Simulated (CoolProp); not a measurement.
A single-stage vapour-compression cycle with the fluid: evaporating at 313.15 K (dew point), condensing at 374.15 K (bubble point), superheat 2 K, subcooling 2 K, compressor efficiency 0.65, no pressure losses. The same conditions are run with several fluids, on thermodynamics alone (safety and materials aside).

Values from CoolProp's reference Helmholtz-energy equation of state of each fluid (ethanol: Schroeder 2014; R124: de Vries 1995; diethyl ether: Thol 2014; R365MFC: Lemmon 2016; cyclopropane: Polt 1992; cyclohexane: Zhou 2014). The equations of Platzer and Polt are older, rougher fits.

| fluid | cooling COP | pressure ratio | discharge temperature (K) | refrigerating effect (kJ/kg) | volumetric capacity (kJ/m³) |
|---|---|---|---|---|---|
| ethanol | 2.88 | 13.0 | 466.3 | 738 | … |
| R124 | 1.86 | 4.09 | 382.8 | 62.4 | … |
| diethyl ether | … | 5.45 | 374.3 | 208 | … |
| R365MFC | 2.28 | 5.98 | 374.2 | 103 | 613 |
| cyclopropane | 2.15 | 3.49 | … | … | 4480 |
| cyclohexane | 2.67 | … | 383.0 | … | 211 |

What belongs in the gaps?


- ethanol, volumetric capacity (kJ/m³): 234
- R124, volumetric capacity (kJ/m³): 2250
- diethyl ether, cooling COP: 2.39
- diethyl ether, volumetric capacity (kJ/m³): 763
- cyclopropane, discharge temperature (K): 400.8
- cyclopropane, refrigerating effect (kJ/kg): 219
- cyclohexane, pressure ratio: 7.28
- cyclohexane, refrigerating effect (kJ/kg): 263

The compression ends wet for: R365MFC.
